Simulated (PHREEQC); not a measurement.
0.9 g of hydrous ferric oxide (600 m²/g; 0.2 weak and 0.005 strong sites per Fe, Dzombak-Morel constants, diffuse double layer) in 1 kg of water with 0.001 mol/kgw of an inert sodium salt and 0.022 mmol/kgw CuSO4, at 25 °C; the pH is set by adding NaOH or the inert anion's acid. Oxygen is held at 0.21 atm. CO2 from the air is kept out. Nothing may precipitate in this run.

Base run: PHREEQC, ion-association model, wateq4f.dat. Each further column changes one thing. The table gives Cu sorbed (%).

```csv
pH,base,no electrostatic term (-no_edl),background salt from 0.001 to 0.0001 mol/kgw,oxide from 0.9 to 4.5 g/kgw,0.00099 mol/kgw ZnSO4 added
4,7.1,[?],6.0,[?],13.1
5,77.5,[?],74.3,95.5,80.3
6.5,99.9,100.0,99.9,100.0,99.8
7.5,100.0,100.0,100.0,100.0,99.6
8.5,100.0,100.0,100.0,100.0,94.4
9.5,100.0,99.1,100.0,100.0,[?]
11,100.0,15.4,100.0,100.0,78.2
12,99.8,[?],99.8,100.0,74.9
```

Task: Some entries are withheld; supply them.

Result: 
- 4, no electrostatic term (-no_edl): 15.8
- 4, oxide from 0.9 to 4.5 g/kgw: 29.9
- 5, no electrostatic term (-no_edl): 93.6
- 9.5, 0.00099 mol/kgw ZnSO4 added: 84.4
- 12, no electrostatic term (-no_edl): 0.2

The database's constant for dissolved Cu(OH)2 is higher than later reviews accept. In at least one series the solution becomes supersaturated in solids that the run did not let form, among them Tenorite.
